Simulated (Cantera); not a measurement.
Source: NASA polynomial tables (part measured, part estimated), evaluated in Cantera. Values are per mole of reaction as written; species without (g) are pure solids or liquids, kept so even where they would boil at 1 bar. VN, VO: taken at fixed stoichiometry.

Q: Between 1148 and 2148 K, where is each reaction favourable under standard conditions?
- H₂(g) + 10 OH(g) + 4 VN = 2 V₂O₅ + 4 NH₃(g)
- H₂O₂(g) + 2 V = 2 VO + 2 H(g)

A: 
- H₂(g) + 10 OH(g) + 4 VN = 2 V₂O₅ + 4 NH₃(g): ΔG° is -1577 kJ at 1148 K and -639 kJ at 2148 K; it stays negative (K > 1). ΔH° is -2630 kJ and ΔS° -927 J/K at 2148 K.
- H₂O₂(g) + 2 V = 2 VO + 2 H(g): ΔG° is -337 kJ at 1148 K and -425 kJ at 2148 K; it stays negative (K > 1). ΔH° is -112 kJ and ΔS° 146 J/K at 2148 K.
